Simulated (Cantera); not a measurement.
**AlF₃ + O₂ + H₂ (halide evaporation, hydrolysis and transport)**

A closed system holds: 1 mol AlF₃, 0.059 mol O₂, 54 mol H₂, held at 1950 K.

Equilibrium computed with Cantera from the NASA thermochemical tables; the gas is ideal and each condensed phase is pure. Candidate condensed phases: Al, AlF₃, Al₂O₃, H₂O; 38 gas species. The tables' values for AlF₂, AlOF are old estimates; treat these amounts as uncertain. The numbers say what is thermodynamically allowed, not how fast it happens.

| P (Pa) | log p H₂ | log p H | log p HF | log p AlF | log p AlF₃ | log p AlF₂ |
|---|---|---|---|---|---|---|
| 0.100 | -6.50 | -6.19 | -7.61 | -7.95 | -13.63 | -11.08 |
| 0.460 | -5.59 | -5.74 | -6.88 | -7.21 | -12.34 | -10.06 |
| 2.20 | -4.79 | -5.33 | -6.16 | -6.48 | -10.97 | -9.01 |
| 10 | -4.07 | -4.98 | -5.48 | -5.80 | -9.65 | -8.01 |
| 46 | -3.38 | -4.63 | -4.81 | -5.14 | -8.34 | -7.02 |
| 220 | -2.69 | -4.29 | -4.14 | -4.46 | -7.00 | -6.02 |
| 1000 | -2.03 | -3.95 | -3.49 | -3.83 | -5.73 | -5.07 |
| 4600 | -1.36 | -3.62 | -2.85 | -3.20 | -4.50 | -4.14 |
| 22000 | -0.68 | -3.28 | -2.22 | -2.60 | -3.33 | -3.26 |
| 100000 | -0.02 | -2.95 | -1.66 | -2.08 | -2.35 | -2.50 |
log p: log10 of the partial pressure in bar; nothing condenses.

From 0.100 Pa to 1.00 bar nothing is condensed. The main Al-bearing gas is AlF throughout.
